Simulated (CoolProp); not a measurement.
Isopentane at 346.7 K and 0.735 MPa is throttled through a valve to 0.403 MPa with no heat exchange. Each further row changes one setting.

Computed with CoolProp (reference Helmholtz-energy equation of state, Lemmon 2006). It is a short technical equation, of lower accuracy than the large ones.

```tsv
case	temperature change (K)	final phase	final density (kg/m³)
as stated	(withheld)	liquid	562
outlet pressure 0.121 MPa	(withheld)	(withheld)	(withheld)
outlet pressure 0.524 MPa	(withheld)	liquid	562
```

What belongs in the gaps?


- as stated, temperature change (K): +0.1
- outlet pressure 0.121 MPa, temperature change (K): -40.5
- outlet pressure 0.121 MPa, final phase: two-phase, vapour fraction 0.291
- outlet pressure 0.121 MPa, final density (kg/m³): 12.2
- outlet pressure 0.524 MPa, temperature change (K): +0.0
